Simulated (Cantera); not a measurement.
An adiabatic, constant-volume homogeneous reactor starts with 2.48 % CH₄, 0.0844 % C₂H₆, 0.273 % C₃H₈, 8.83 % O₂, 88.3 % N₂, at 1200 K and 4.93 atm.

Cantera simulation using GRI-Mech 3.0 (53 species, 325 reactions); the numbers are that mechanism's predictions, not measurements.

One state of this run: T (K) = 2123; P (bar) = 8.88; x CH₄ = <1e-12; x C₂H₆ = <1e-12; x C₃H₈ = <1e-12; x CH₂O = <1e-12; x H₂O₂ = 7.47e-8. x: mole fraction; the columns are a selection and need not sum to one.

### Question
Which value of t (s) does it belong to?
A. 0.000300
B. 0.0300
C. 0.00300
D. 0.000949

### Answer
B, 0.0300
